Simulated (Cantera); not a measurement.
Input (Python, Cantera) and output of one run.

```python
import numpy as np
import cantera as ct

gas_names = """
    C CCL CCLF3 CCL2 CCL2F2 CCL3 CCL3F CCL4 CF CF2 CF3 CF4 CH CHCL CHCLF2 CHCL2F CHCL3 CHF3 CH2 CH2CLF
    CH2CL2 CH2F2 CH3 CH3CL CH3F CH4 C2 C2CL2 C2CL4 C2CL6 C2F2 C2F4 C2H C2HCL C2HF C2H2,acetylene
    C2H2,vinylidene C2H3,vinyl C2H4 C2H5 C2H6 C3 C3H3,propargyl C3H4,allene C3H4,propyne C3H4,cyclo-
    C3H5,allyl C3H6,propylene C3H6,cyclo- C3H7,n-propyl C3H7,i-propyl C3H8 C4 C4H2 C4H4,1,3-cyclo-
    C4H6,butadiene C4H6,2-butyne C4H6,cyclo- C4H8,1-butene C4H8,cis2-buten C4H8,tr2-butene
    C4H8,isobutene C4H8,cyclo- C4H9,n-butyl C4H9,i-butyl C4H9,s-butyl C4H9,t-butyl C4H10,isobutane
    C4H10,n-butane C5 C5H6,1,3cyclo- C5H8,cyclo- C5H10,1-pentene C5H10,cyclo- C5H11,pentyl
    C5H11,t-pentyl C5H12,n-pentane C5H12,i-pentane CH3C(CH3)2CH3 C6H2 C6H5,phenyl C6H6 C6H10,cyclo-
    C6H12,1-hexene C6H12,cyclo- C6H13,n-hexyl C7H7,benzyl C7H8 C7H14,1-heptene C7H15,n-heptyl
    C7H16,n-heptane C8H8,styrene C8H10,ethylbenz C8H16,1-octene C8H17,n-octyl C8H18,isooctane
    C8H18,n-octane C9H19,n-nonyl C10H8,naphthale C10H21,n-decyl C12H9,o-bipheny C12H10,bipheny CL CLF
    CLF3 CL2 F F2 H HCL HF H2 H2F2 H3F3 H4F4 H5F5 H6F6 H7F7
""".split()
cond_names = """
    C(gr) C6H6(L) C7H8(L) C8H18(L),n-octa
""".split()


def load(file, names, dense=False):
    # The tables refer to 1 bar. Condensed volumes are neglected.
    table = {s.name: s for s in ct.Species.list_from_file(file)}
    out = []
    for n in names:
        d = dict(table[n].input_data)
        d["thermo"] = dict(d["thermo"], **{"reference-pressure": 1e5})
        if dense:
            d["equation-of-state"] = {"model": "constant-volume", "density": "1e6 g/cm^3"}
        out.append(ct.Species.from_dict(d))
    return out


gas = ct.Solution(thermo="ideal-gas", species=load("nasa_gas.yaml", gas_names))
cond = {s.name: ct.Solution(thermo="fixed-stoichiometry", species=[s], name=s.name)
        for s in load("nasa_condensed.yaml", cond_names, dense=True)}
atoms = {
    'C2F6': {'C': 2, 'F': 6},
    'HCl': {'H': 1, 'CL': 1},
}
top_T = {'C(gr)': 4500}  # K; cautious upper limits of use, not melting points


def equilibrate(T, P, feed):
    n = {}
    for name, mol in feed.items():
        for a, k in atoms[name].items():
            n[a] = n.get(a, 0.0) + k * mol
    gas.TPX = T, P, n
    mass = sum(n.values()) * gas.mean_molecular_weight
    gas.equilibrate("TP")
    valid = [c for c in cond.values() if c.min_temp <= T <= top_T.get(c.name, c.max_temp)]
    mix = ct.Mixture([(gas, mass / gas.mean_molecular_weight)] + [(c, 0.0) for c in valid])
    mix.T, mix.P = T, P
    mix.equilibrate("TP", solver="vcs", rtol=1e-11, max_steps=5000)
    return mix


results = []
feed = {'C2F6': 1, 'HCl': 1.5}  # mol
P = 133.322  # Pa
for T in [1400, 1425, 1450, 1475, 1500, 1525, 1550, 1575, 1600, 1625, 1650, 1675]:
    mix = equilibrate(T, P, feed)
    results.append((T, P, feed, dict(zip(mix.species_names, mix.species_moles))))

top = {s: max(r[3][s] / sum(r[3][g] for g in gas_names) for r in results) for s in gas_names}
cols = sorted((s for s in top if top[s] > 1e-06), key=lambda s: -top[s])[:5]
seen = [c for c in cond_names if any(r[3].get(c, 0) > 1e-12 for r in results)]
print("log10 of partial pressures in bar; condensed amounts in mol")
print(f"{'T/K':>10s}" + "".join(f"{s[:9]:>10s}" for s in cols + seen))
for T, P, feed, n in results:
    ng = sum(n[g] for g in gas_names)
    print(f"{T:10.4g}" + "".join(f"{np.log10(max(n[s] / ng * P / 1e5, 1e-99)):10.3f}" for s in cols)
          + "".join(f"{n.get(c, 0):10.4g}" for c in seen))
```

Output:

```
log10 of partial pressures in bar; condensed amounts in mol
       T/K        HF        CL       CF4       CL2       HCL     C(gr)
      1400    -3.311    -3.546    -3.388    -4.000    -4.331    0.8391
      1425    -3.312    -3.501    -3.395    -4.075    -4.401    0.8437
      1450    -3.313    -3.463    -3.403    -4.158    -4.475    0.8479
      1475    -3.314    -3.432    -3.409    -4.249    -4.551    0.8516
      1500    -3.315    -3.407    -3.415    -4.347    -4.630    0.8547
      1525    -3.315    -3.387    -3.420    -4.450    -4.711    0.8573
      1550    -3.316    -3.371    -3.425    -4.558    -4.793    0.8593
      1575    -3.316    -3.359    -3.429    -4.668    -4.875    0.8606
      1600    -3.317    -3.349    -3.433    -4.780    -4.958    0.8613
      1625    -3.317    -3.342    -3.436    -4.893    -5.039    0.8613
      1650    -3.318    -3.337    -3.439    -5.006    -5.120    0.8606
      1675    -3.318    -3.333    -3.443    -5.118    -5.200    0.8591
```

Equilibrium computed with Cantera from the NASA thermochemical tables; the gas is ideal and each condensed phase is pure. The feed counts by its element totals alone. Gases not in the tables: C2F6 and larger saturated fluorocarbons.
